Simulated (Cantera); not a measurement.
A freely propagating, adiabatic, planar premixed flame of C2H6 : O2 : N2 = 1 : 2.69 : 7.81 (molar parts), unburnt at 623 K and 10.0 bar; mixture-averaged transport, grid criteria slope 0.08 and curve 0.16, no radiation.

Detailed kinetics in Cantera: GRI-Mech 3.0 (53 species, 325 reactions). Burning velocities carry a grid error of a few per cent, more on coarse grids.

How do the results move with these cheaper or finer settings: unity-Lewis-number transport; multicomponent transport; multicomponent+Soret transport; grid criteria slope 0.5, curve 1; grid criteria slope 0.25, curve 0.5; grid criteria slope 0.03, curve 0.06?


```
setting                               laminar burning velocity  thermal thickness  peak x(CH3)  peak x(CH4)  grid points
------------------------------------  ------------------------  -----------------  -----------  -----------  -----------
as above                                              115 cm/s          0.0340 mm      0.00394      0.00678          158
unity-Lewis-number transport                         85.8 cm/s          0.0408 mm      0.00301      0.00494          150
multicomponent transport                              115 cm/s          0.0346 mm      0.00394      0.00683          158
multicomponent+Soret transport                        114 cm/s          0.0344 mm      0.00389      0.00646          158
grid criteria slope 0.5, curve 1                      126 cm/s          0.0382 mm      0.00384      0.00696           37
grid criteria slope 0.25, curve 0.5                   119 cm/s          0.0357 mm      0.00390      0.00685           61
grid criteria slope 0.03, curve 0.06                  114 cm/s          0.0337 mm      0.00394      0.00671          364
```
The base run took about 9 core-seconds (a rough figure).
Unity Lewis numbers drop preferential diffusion, which matters most where H2 and H carry the flame; Soret adds thermal diffusion.
